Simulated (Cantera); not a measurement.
A perfectly stirred reactor is fed with 3.71 % C2H4, 20.2 % O2, 76.1 % N2, equivalence ratio 0.55, at 2.66 atm; it is adiabatic with a 400 K inlet, and is followed from long to short residence time, starting on the burning branch (τ in s: 0.025, 0.015, 0.0089, 0.0053, 0.0031, 0.0019, 0.0011, 0.00066, 0.00039, 0.00023, 0.00014, 8.3e-05).

Model: GRI-Mech 3.0 (53 species, 325 reactions), integrated in Cantera. GRI-Mech 3.0 was tuned for natural gas; its chemistry of ethylene as a main component is partial and can be far from experiment.

One state of this run: T (K) = 1712; x C2H4 = 8.49e-5; x O2 = 0.0931; x HO2 = 2.68e-5; x N2O = 1.42e-6; x C2H = 1.68e-8; x H2O2 = 5.87e-7. x: mole fraction; the columns are a selection and need not sum to one.

Q: Which value of τ (s) does it belong to?
A) 0.00066
B) 0.00023
C) 8.3e-5
D) 0.025

A: A, 0.00066
